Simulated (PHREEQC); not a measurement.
Part of a PHREEQC output (ion-association model, phreeqc.dat) (species under 1e-09 mol/kgw left out):

```
Initial solution 1.

-----------------------------Solution composition------------------------------

	Elements           Molality       Moles

	Cl                2.800e-01   2.800e-01
	Mg                1.200e-04   1.200e-04
	Na                3.520e-02   3.520e-02
	S(6)              1.772e-02   1.772e-02
	Sr                1.400e-01   1.400e-01

----------------------------Description of solution----------------------------

                                       pH  =   6.959      Charge balance
                                       pe  =   4.000
    Specific Conductance (µS/cm,  25°C)  = 25520
                        Density (g/cm³)  =   1.01823
                               Volume (L)  =   1.00636
                        Activity of water  =   0.992
                 Ionic strength (mol/kgw)  =   4.329e-01
                       Mass of water (kg)  =   1.000e+00
                 Total alkalinity (eq/kg)  =  -4.099e-19
                       Temperature (°C)  =  25.00
                  Electrical balance (eq)  =  -1.784e-12
 Percent error, 100*(Cat-|An|)/(Cat+|An|)  =  -0.00
                               Iterations  =   6
                                  Total H  = 1.110124e+02
                                  Total O  = 5.557710e+01

----------------------------Distribution of species----------------------------

                                               Log       Log       Log    mole V
   Species          Molality    Activity  Molality  Activity     Gamma  cm³/mol

   H+              1.428e-07   1.098e-07    -6.845    -6.959    -0.114      0.00
   OH-             1.419e-07   9.142e-08    -6.848    -7.039    -0.191     -3.05
   H2O             5.551e+01   9.921e-01     1.744    -0.003     0.000     18.07
Cl            2.800e-01
   Cl-             2.800e-01   1.847e-01    -0.553    -0.734    -0.181     18.65
Mg            1.200e-04
   Mg+2            1.088e-04   3.236e-05    -3.963    -4.490    -0.527    -20.62
   MgSO4           1.118e-05   1.235e-05    -4.951    -4.908     0.043      5.84
   MgOH+           1.463e-09   1.061e-09    -8.835    -8.974    -0.140     (0)
Na            3.520e-02
   Na+             3.491e-02   2.512e-02    -1.457    -1.600    -0.143     -0.69
   NaSO4-          2.929e-04   2.051e-04    -3.533    -3.688    -0.155     19.60
S(6)          1.772e-02
   SrSO4           9.929e-03   1.097e-02    -2.003    -1.960     0.043     24.24
   SO4-2           7.487e-03   1.629e-03    -2.126    -2.788    -0.662     16.88
   NaSO4-          2.929e-04   2.051e-04    -3.533    -3.688    -0.155     19.60
   MgSO4           1.118e-05   1.235e-05    -4.951    -4.908     0.043      5.84
   HSO4-           2.380e-08   1.739e-08    -7.623    -7.760    -0.136     40.83
Sr            1.400e-01
   Sr+2            1.301e-01   3.455e-02    -0.886    -1.462    -0.576    -16.71
   SrSO4           9.929e-03   1.097e-02    -2.003    -1.960     0.043     24.24
   SrOH+           2.320e-08   1.600e-08    -7.635    -7.796    -0.161     (0)

------------------------------Saturation indices-------------------------------

  Phase               SI** log IAP   log K(298 K,   1 atm)

  Celestite         2.41     -4.25   -6.66  SrSO4
  H2(g)           -21.97    -25.07   -3.10  H2
  H2O(g)           -1.51     -0.00    1.50  H2O
  Halite           -3.90     -2.33    1.57  NaCl
  O2(g)           -39.36    -42.25   -2.89  O2

**For a gas, SI = log10(fugacity). Fugacity = pressure * phi / 1 atm.
  For ideal gases, phi = 1.
```

Question: What share of the Sr does its main species hold, and what mean charge does dissolved Sr carry?

Answer: Sr+2 holds 93 % of the Sr; over all its species the charge per Sr is 1.86.

No solid was allowed to form. Examples of supersaturated solids here: Celestite. Others may be too. Complexes and solids missing from the database can't appear. Rows of some solids may be left out of the saturation table. The pe isn't typed and stays at its default of 4, so the indices of metals, sulfur and redox gases mean little.
